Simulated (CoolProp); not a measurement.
A single-stage vapour-compression cycle with the fluid: evaporating at 310.15 K (dew point), condensing at 366.15 K (bubble point), superheat 0 K, subcooling 5 K, compressor efficiency 0.6, no pressure losses. The same conditions are run with several fluids, on thermodynamics alone (safety and materials aside).

The numbers come from the reference Helmholtz-energy equation of state of each fluid (1-butene: Lemmon 2005; cis-2-butene: Lemmon 2005; R1234ze(E): Thol 2016; chloromethane (R40): Thol 2014; n-heptane: Span 2003; R134a: Tillner-Roth 1994) in CoolProp.

Problem. Rank 1-butene, cis-2-butene, R1234ze(E), chloromethane (R40), n-heptane, R134a by cooling COP, highest first.

Solution. n-heptane (2.64), chloromethane (R40) (2.62), cis-2-butene (2.59), 1-butene (2.45), R1234ze(E) (2.00), R134a (1.93)

| fluid | pressure ratio | discharge temperature (K) | refrigerating effect (kJ/kg) | volumetric capacity (kJ/m³) |
|---|---|---|---|---|
| 1-butene | 3.70 | 377.7 | 216 | 2230 |
| cis-2-butene | 3.98 | 383.0 | 254 | 1870 |
| R1234ze(E) | 3.73 | 376.5 | 77.4 | 2890 |
| chloromethane (R40) | 3.53 | 433.9 | 268 | 4890 |
| n-heptane | 8.00 | 366.2 | 235 | 99.7 |
| R134a | 3.68 | 383.5 | 81.3 | 3740 |

The compression ends wet for: n-heptane.
